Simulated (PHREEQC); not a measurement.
0.011 mol of Quartz (SiO2) reacts with 1 kg of water holding 0.073 mol/kgw NaCl at 25 °C by the database's rate law, with 0.5 m² per mol, salt factor 35. Oxygen alone is held at its pressure in air (log pO2 = -0.68). The system is closed to CO2. Solids allowed: Halite. Others were left out.

Base run: PHREEQC, ion-association model, phreeqc.dat. Each further column changes one thing. The table gives dissolved Si (mol/kgw).

| time (s) | base | surface area ten times larger | temperature from 25 to 40 °C |
|---|---|---|---|
| 200000 | 7.82e-10 | 7.82e-9 | 4.45e-9 |
| 502000 | 1.96e-9 | 1.96e-8 | 1.12e-8 |
| 1260000 | 4.93e-9 | 4.93e-8 | 2.80e-8 |
| 3170000 | 1.24e-8 | 1.24e-7 | 7.05e-8 |
| 1.26e7 | 4.93e-8 | 4.91e-7 | 2.80e-7 |
| 3.17e7 | 1.24e-7 | 1.23e-6 | 7.04e-7 |
| 7.96e7 | 3.11e-7 | 3.06e-6 | 1.76e-6 |
| 2.00e8 | 7.79e-7 | 7.53e-6 | 4.39e-6 |

 Constants without temperature data keep their 25 °C values here.
